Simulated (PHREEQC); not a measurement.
Consider water at 3 °C with 7.1 mmol/kgw MgCl2, 0.16 mmol/kgw Na2SO4 and 3 mmol/kgw KBr. Closed to the air; pH follows from the charge balance.

Model: ion-association model, wateq4f.dat, run in PHREEQC.

Each row changes one thing in this solution. This is a speciation only: nothing precipitates in the calculation.

```
case                                    SO4-2 (mol/kgw)  MgSO4 (mol/kgw)  KSO4- (mol/kgw)  NaSO4- (mol/kgw)  MgOH+ (mol/kgw)  HSO4- (mol/kgw)  SI of Epsomite (MgSO4:7H2O)  SI of Brucite (Mg(OH)2)
--------------------------------------  ---------------  ---------------  ---------------  ----------------  ---------------  ---------------  ---------------------------  -----------------------
as made                                        0.000123          3.60e-5          9.58e-7           9.55e-8          3.45e-8         2.92e-10                        -4.24                    -6.33
MgCl2 from 0.0071 to 0.071 mol/kgw              8.48e-5          7.48e-5          3.32e-7           3.44e-8          1.22e-7         2.43e-10                            ?                    -6.13
KBr from 0.003 to 0.0045 mol/kgw               0.000123                ?          1.42e-6           9.45e-8          3.43e-8                ?                        -4.25                    -6.33
temperature from 3 to 90 °C                     5.77e-5         0.000101          1.56e-6           6.62e-8          1.36e-6          2.66e-8                            ?                    -4.03
Na2SO4 from 0.00016 to 1.6e-05 mol/kgw          1.23e-5          3.63e-6          9.59e-8          9.56e-10          3.46e-8         2.94e-11                        -5.24                    -6.33
```

**Question.** Complete the blanks.

**Answer.** 
- MgCl2 from 0.0071 to 0.071 mol/kgw, SI of Epsomite (MgSO4:7H2O): -3.92
- KBr from 0.003 to 0.0045 mol/kgw, MgSO4 (mol/kgw): 3.52e-5
- KBr from 0.003 to 0.0045 mol/kgw, HSO4- (mol/kgw): 2.89e-10
- temperature from 3 to 90 °C, SI of Epsomite (MgSO4:7H2O): -5.19

Constants without temperature data keep their 25 °C values here.
